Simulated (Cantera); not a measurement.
Mixture: 10.1 % C₂H₄, 18.9 % O₂, 71.0 % N₂, equivalence ratio 1.6, at 13.0 bar, adiabatic and at constant volume. Ignition delay is the time to a rise of 400 K.

Model: GRI-Mech 3.0 (53 species, 325 reactions), integrated in Cantera. GRI-Mech 3.0 was tuned for natural gas; its chemistry of ethylene as a main component is partial and can be far from experiment. The pressure lies above the range GRI-Mech 3.0 was tuned for (to about 10 atm).

Problem. Predict: delay at 1248 K; delay at 1323 K; delay at 1398 K; delay at 1473 K; delay at 1548 K; delay at 1623 K; apparent activation energy between 1473 and 1623 K.

Solution. 
- delay at 1248 K: 0.310 ms
- delay at 1323 K: 61.4 µs
- delay at 1398 K: 15.5 µs
- delay at 1473 K: 5.65 µs
- delay at 1548 K: 2.96 µs
- delay at 1623 K: 1.89 µs
- apparent activation energy between 1473 and 1623 K: 150 kJ/mol
